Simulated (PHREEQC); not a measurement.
Part of a PHREEQC output (ion-association model, phreeqc.dat) (species under 1e-09 mol/kgw left out):

```
Initial solution 1.

-----------------------------Solution composition------------------------------

	Elements           Molality       Moles

	F                 4.217e-01   4.217e-01
	N(-3)             1.700e-03   1.700e-03
	S(6)              5.900e-05   5.900e-05

----------------------------Description of solution----------------------------

                                       pH  =   1.611      Charge balance
                                       pe  =   4.000
    Specific Conductance (µS/cm,  25°C)  = 9465
                        Density (g/cm³)  =   1.00041
                               Volume (L)  =   1.00805
                        Activity of water  =   0.993
                 Ionic strength (mol/kgw)  =   2.974e-02
                       Mass of water (kg)  =   1.000e+00
                 Total alkalinity (eq/kg)  =  -4.201e-01
                       Temperature (°C)  =  25.00
                  Electrical balance (eq)  =  -3.531e-11
 Percent error, 100*(Cat-|An|)/(Cat+|An|)  =  -0.00
                               Iterations  =   9
                                  Total H  = 1.114394e+02
                                  Total O  = 5.550645e+01

----------------------------Distribution of species----------------------------

                                               Log       Log       Log    mole V
   Species          Molality    Activity  Molality  Activity     Gamma  cm³/mol

   H+              2.801e-02   2.450e-02    -1.553    -1.611    -0.058      0.00
   H2O             5.551e+01   9.926e-01     1.744    -0.003     0.000     18.07
F             4.217e-01
   HF              3.746e-01   3.772e-01    -0.426    -0.423     0.003     12.50
   HF2-            1.747e-02   1.486e-02    -1.758    -1.828    -0.070     22.19
   F-              1.216e-02   1.027e-02    -1.915    -1.989    -0.073     -1.18
N(-3)         1.700e-03
   NH4+            1.700e-03   1.423e-03    -2.770    -2.847    -0.077     18.08
   NH4SO4-         2.703e-07   2.298e-07    -6.568    -6.639    -0.070     37.82
S(6)          5.900e-05
   HSO4-           3.511e-05   2.985e-05    -4.455    -4.525    -0.070     40.41
   SO4-2           2.362e-05   1.253e-05    -4.627    -4.902    -0.275     15.04
   NH4SO4-         2.703e-07   2.298e-07    -6.568    -6.639    -0.070     37.82

------------------------------Saturation indices-------------------------------

  Phase               SI** log IAP   log K(298 K,   1 atm)

  H2(g)           -11.27    -14.37   -3.10  H2
  H2O(g)           -1.51     -0.00    1.50  H2O
  NH3(g)          -12.28    -10.48    1.80  NH3
  O2(g)           -60.75    -63.64   -2.89  O2

**For a gas, SI = log10(fugacity). Fugacity = pressure * phi / 1 atm.
  For ideal gases, phi = 1.
```

Question: What share of the F does its main species hold, and what mean charge does dissolved F carry?

Answer: HF holds 89 % of the F; over all its species the charge per F is -0.07.

This is a speciation only: nothing precipitates in the calculation. Complexes and solids missing from the database can't appear. Rows of some solids may be left out of the saturation table. The pe isn't typed and stays at its default of 4, so the indices of metals, sulfur and redox gases mean little. The printed conductance leaves out ions that have no diffusion coefficient in the database.
